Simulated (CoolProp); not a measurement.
The fluid at 260.25 K and 0.34 MPa (stagnation) flows isentropically through a choked orifice. The same conditions are run with several fluids, on thermodynamics alone (safety and materials aside).

Model: reference Helmholtz-energy equation of state of each fluid (R1123: Akasaka 2020; hydrogen chloride: Thol 2018; CHF3 (R23): Penoncello 2003; methane: Setzmann 1991; fluorine: de Reuck 1990), in CoolProp.

| fluid | throat to inlet pressure ratio | mass flux (kg/(m² s)) | throat temperature (K) |
|---|---|---|---|
| R1123 | 0.576 | 1370 | 240.4 |
| hydrogen chloride | 0.529 | 970 | 217.3 |
| CHF3 (R23) | [?] | [?] | 233.7 |
| methane | 0.541 | 624 | 223.8 |
| fluorine | [?] | 972 | 218.6 |

Task: Some entries are withheld; supply them.

Result: 
- CHF3 (R23), throat to inlet pressure ratio: 0.561
- CHF3 (R23), mass flux (kg/(m² s)): 1290
- fluorine, throat to inlet pressure ratio: 0.531
